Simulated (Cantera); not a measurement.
Standard-state values (1 bar) from the NASA 1993 polynomials, evaluated with Cantera. Values are per mole of reaction as written; species without (g) are pure solids or liquids, kept so even where they would boil at 1 bar.

F(g) + HF(g) + K(g) ⇌ KHF2, with ΔH° = -827.1 kJ and ΔS° = -388.7 J/K at 300 K.

### Question
How far is the shortcut ΔG° ≈ ΔH°(300 K) − T·ΔS°(300 K) from the full temperature-dependent value at 648, 698, 748, 798, 848, 898, 948, 998 K?

### Answer
```csv
T (K),shortcut (kJ),full (kJ),difference (kJ),difference in log10 K,condensed phases
648,-575.2,-583.5,8.3,-0.67,KHF2(l)
698,-555.8,-566.8,11.0,-0.82,KHF2(l)
748,-536.4,-550.1,13.8,-0.96,KHF2(l)
798,-516.9,-533.6,16.7,-1.09,KHF2(l)
848,-497.5,-517.2,19.7,-1.21,KHF2(l)
898,-478.1,-500.9,22.8,-1.33,KHF2(l)
948,-458.6,-484.6,26.0,-1.43,KHF2(l)
998,-439.2,-468.5,29.3,-1.53,KHF2(l)
```
The shortcut ignores heat capacities and the phase changes listed.
